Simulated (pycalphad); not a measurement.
## Invariant reactions of Al-N

Source of the numbers: pycalphad with the COST 507 light-alloy database (1999); pressure 1 atm. The database dates from 1999; later assessments differ in places, in temperatures and in the compounds included. Diffusion is slow at the low end, where real alloys seldom reach equilibrium.

```
type      reaction on cooling  T (K)  N in phase 1 (wt.%)  N in phase 2 (wt.%)  N in phase 3 (wt.%)
--------  -------------------  -----  -------------------  -------------------  -------------------
eutectic   liquid → fcc + ALN  933.5                <0.01                <0.01                 34.2
```

Phases 1 to 3 are ordered by rising N content. The map covers 500 K to 2900 K; reactions that its mapper missed or could not classify are not listed.

Database names, with the compositions (at.%) that they take in these runs: ALN: Al 50 N 50.
